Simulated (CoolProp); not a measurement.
The fluid at 369.42 K and 0.709 MPa is throttled through a valve to 0.412 MPa with no heat exchange. The same conditions are run with several fluids, on thermodynamics alone (safety and materials aside).

Values from CoolProp's reference Helmholtz-energy equation of state of each fluid (R114: Platzer 1990; CF3OCH3 (HFE-143m): Akasaka 2012; nitrogen: Span 2000; C2F6 (R116): Lemmon 2006; R407C: Lemmon 2003). The equations of Platzer and Polt are older, rougher fits. Blends and air are pseudo-pure fits.

| fluid | temperature change (K) | final density (kg/m³) |
|---|---|---|
| R114 | ? | ? |
| CF3OCH3 (HFE-143m) | ? | ? |
| nitrogen | ? | 3.76 |
| C2F6 (R116) | -1.4 | 19.0 |
| R407C | ? | ? |

Task: What belongs in the gaps?

Result: 
- R114, temperature change (K): -4.1
- R114, final density (kg/m³): 24.9
- CF3OCH3 (HFE-143m), temperature change (K): -3.7
- CF3OCH3 (HFE-143m), final density (kg/m³): 14.2
- nitrogen, temperature change (K): -0.4
- R407C, temperature change (K): -3.1
- R407C, final density (kg/m³): 12.0
